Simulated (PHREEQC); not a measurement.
0.027 g of hydrous ferric oxide (600 m²/g; 0.2 weak and 0.005 strong sites per Fe, Dzombak-Morel constants, diffuse double layer) in 1 kg of water with 0.005 mol/kgw of an inert sodium salt and 3.9e-05 mol NaH2PO4 and 4.6e-06 mol CdCl2, at 25 °C; the pH is set by adding NaOH or the inert anion's acid. Oxygen alone is held at its pressure in air (log pO2 = -0.68). CO2 from the air is kept out. Nothing may precipitate in this run.

All values are PHREEQC results (ion-association model, wateq4f.dat), not measurements.

```csv
pH,P sorbed (%),Cd sorbed (%),surface charge σ (C/m²),surface potential ψ (mV)
4,98.5,0.0,0.033,107
4.5,96.9,0.0,0.021,84
5,94.0,0.2,0.013,…
5.5,89.7,1.5,0.007,40
6,84.3,9.8,0.003,21
6.5,77.9,26.0,0.001,3
7,69.5,38.8,-0.002,-12
7.5,57.5,66.9,-0.004,-24
8,41.9,92.5,-0.006,…
8.5,25.3,…,-0.008,-44
9,11.6,99.8,-0.011,-55
9.5,3.2,100.0,-0.016,-72
10,0.5,100.0,-0.027,-95
```

Problem. Some entries are withheld; supply them.

Solution. 
- 5, surface potential ψ (mV): 62
- 8, surface potential ψ (mV): -34
- 8.5, Cd sorbed (%): 98.7

H3PO4, which wateq4f.dat lacks, is added to it with the constant of phreeqc.dat. The database has no phosphate complexes of Cd.
